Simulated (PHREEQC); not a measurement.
Synthetic water in mg/L, 8.4 °C, pH 1.97, pe 10.4:

```json
[
 {"constituent": "Na", "mg/L": "71"},
 {"constituent": "K", "mg/L": "15.5"},
 {"constituent": "Ca", "mg/L": "58.4"},
 {"constituent": "Mg", "mg/L": "27.2"},
 {"constituent": "Cl", "mg/L": "95.6"},
 {"constituent": "S(6) as SO4", "mg/L": "1310"},
 {"constituent": "Ba", "mg/L": "2.75"},
 {"constituent": "B", "mg/L": "0.0322"},
 {"constituent": "Pb", "mg/L": "1"}
]
```

Valence states are taken as typed.

The numbers come from PHREEQC with the ion-association model, wateq4f.dat.

Each row changes one thing in this solution. Precipitation was switched off in this run.

```json
[
 {"case": "as made", "ionic strength (mol/kgw)": "0.0325", "SO4-2 (mol/kgw)": "0.00877", "HSO4- (mol/kgw)": "0.00405", "Ca+2 (mol/kgw)": "0.00101", "Mg+2 (mol/kgw)": "0.000817", "CaSO4 (mol/kgw)": "0.000421", "SI of Anglesite (PbSO4)": "-0.44", "SI of Gypsum (CaSO4:2H2O)": "-1.01"},
 {"case": "temperature from 8.4 to 40 °C at the same typed pH", "ionic strength (mol/kgw)": "0.0290", "SO4-2 (mol/kgw)": "0.00664", "HSO4- (mol/kgw)": "0.00605", "Ca+2 (mol/kgw)": "0.00100", "Mg+2 (mol/kgw)": "0.000685", "CaSO4 (mol/kgw)": "0.000421", "SI of Anglesite (PbSO4)": "-0.67", "SI of Gypsum (CaSO4:2H2O)": "-1.13"},
 {"case": "Cl from 95.6 to 287 mg/L", "ionic strength (mol/kgw)": "0.0353", "SO4-2 (mol/kgw)": "0.00883", "HSO4- (mol/kgw)": "0.00402", "Ca+2 (mol/kgw)": "0.00102", "Mg+2 (mol/kgw)": "0.000824", "CaSO4 (mol/kgw)": "0.000411", "SI of Anglesite (PbSO4)": "-0.46", "SI of Gypsum (CaSO4:2H2O)": "-1.02"},
 {"case": "all concentrations times 4 at the same typed pH", "ionic strength (mol/kgw)": "0.109", "SO4-2 (mol/kgw)": "0.0363", "HSO4- (mol/kgw)": "0.0129", "Ca+2 (mol/kgw)": "0.00305", "Mg+2 (mol/kgw)": "0.00251", "CaSO4 (mol/kgw)": "0.00264", "SI of Anglesite (PbSO4)": "+0.23", "SI of Gypsum (CaSO4:2H2O)": "-0.20"}
]
```

Species that the database lacks are ignored. Some of these states are supersaturated (in Barite, Anglesite, for instance). Constants without temperature data keep their 25 °C values here.
